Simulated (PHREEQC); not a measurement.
0.016 mol of Quartz (SiO2) reacts with 1 kg of water at 80 °C by the database's rate law, with 1.5 m² per mol, salt factor 1. O2 is buffered at 0.21 atm. The system is closed to CO2. No other solid was allowed to form.

Base run: PHREEQC, ion-association model, phreeqc.dat. Each further column changes one thing. The table gives dissolved Si (mol/kgw).

```csv
time (s),base,surface area ten times larger,temperature from 80 to 95 °C
2000,2.78e-10,2.78e-9,9.70e-10
5020,6.98e-10,6.98e-9,2.43e-9
7960,1.11e-9,1.11e-8,3.86e-9
20000,2.78e-9,2.78e-8,9.70e-9
50200,6.98e-9,6.98e-8,2.43e-8
79600,1.11e-8,1.11e-7,3.86e-8
200000,2.78e-8,2.78e-7,9.70e-8
502000,6.98e-8,6.98e-7,2.43e-7
796000,1.11e-7,1.11e-6,3.86e-7
2000000,2.78e-7,2.77e-6,9.69e-7
```

Constants without temperature data keep their 25 °C values here.
